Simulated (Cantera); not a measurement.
Charge: 1 mol SiH₄, 0.26 mol CH₄, 320 mol H₂.

Method: chemical equilibrium by Gibbs-energy minimisation in Cantera with the NASA 1993 tables (ideal gas, pure condensed phases). Candidate condensed phases: C, C₆H₆, C₇H₈, C₈H₁₈, Si, SiC; 87 gas species. Mutual solubility and eutectic melting of coexisting phases are not modelled. Equilibrium is a limit: real reactors are often held back by kinetics, nucleation or transport.

Stable condensed phases, one row left out:

```
T in K \ P in Pa
            100    320   1000   3200  10000  32000 100000
   2300       A      A      A      A      A      B      C
   2100       A      A      B      B      C      C      C
   2000       A      B      B      C      C      C      C
   1900       B      B      C      C      C      C      C
   1800       B      C      C      C      C      C      C
   1700       C      C      C      C      C      C      C
   1600       C      C      C      C      C      C      C
   1500       C      C      C      C      C      C      C
   1400       C      C      C      C      C      C      C
   1300       C      C      C      C      C      C      C
   1200       C      C      C      C      C      C      C
   1100       C      C      C      C      C      C      C
   1000       C      C      C      C      C      C      C
```

A: gas only; B: SiC; C: Si + SiC.

Q: Give the row for 2200 K.

A: 100: gas only; 320: gas only; 1000: gas only; 3200: gas only; 10000: SiC; 32000: Si + SiC; 100000: Si + SiC.
